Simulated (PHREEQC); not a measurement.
PHREEQC input (Pitzer model, pitzer.dat):

```
SOLUTION 1
  temp 35
  units mol/kgw
  pH 7 charge
  Cl 0.43
  K 0.13
END
```

Output (species under 1e-10 mol/kgw left out):

```
Initial solution 1.

-----------------------------Solution composition------------------------------

	Elements           Molality       Moles

	Cl                4.300e-01   4.300e-01
	K                 1.300e-01   1.300e-01

----------------------------Description of solution----------------------------

                                       pH  =   0.611      Charge balance
                                       pe  =   4.000
    Specific Conductance (µS/cm,  35°C)  = 131494
                        Density (g/cm³)  =   1.00516
                               Volume (L)  =   1.01540
                        Activity of water  =   0.985
                 Ionic strength (mol/kgw)  =   4.300e-01
                       Mass of water (kg)  =   1.000e+00
                 Total alkalinity (eq/kg)  =  -3.000e-01
                       Temperature (°C)  =  35.00
                  Electrical balance (eq)  =  -1.441e-12
 Percent error, 100*(Cat-|An|)/(Cat+|An|)  =  -0.00
                               Iterations  =  13
                         Gamma iterations  =   3
                      Osmotic coefficient  =   0.94516
                         Density of water  =   0.99403
                                  Total H  = 1.113124e+02
                                  Total O  = 5.550622e+01

----------------------------Distribution of species----------------------------

                                                    MacInnes  MacInnes
                                MacInnes       Log       Log       Log    mole V
   Species          Molality    Activity  Molality  Activity     Gamma  cm³/mol

   H+              3.000e-01   2.450e-01    -0.523    -0.611    -0.088      0.00
   H2O             5.551e+01   9.855e-01     1.744    -0.006     0.000     18.12
Cl            4.300e-01
   Cl-             4.300e-01   2.837e-01    -0.367    -0.547    -0.181     18.87
K             1.300e-01
   K+              1.300e-01   9.337e-02    -0.886    -1.030    -0.144      9.80

------------------------------Saturation indices-------------------------------

  Phase               SI** log IAP   log K(308 K,   1 atm)

  H2O(g)           -1.26     -0.01    1.26  H2O
  Sylvite          -2.58     -1.58    1.00  KCl

**For a gas, SI = log10(fugacity). Fugacity = pressure * phi / 1 atm.
  For ideal gases, phi = 1.
```

No solid was allowed to form. Rows of some solids may be left out of the saturation table. The pe isn't typed and stays at its default of 4, so the indices of metals, sulfur and redox gases mean little. Solids whose constants lack an enthalpy keep their 25 °C log K in the table.
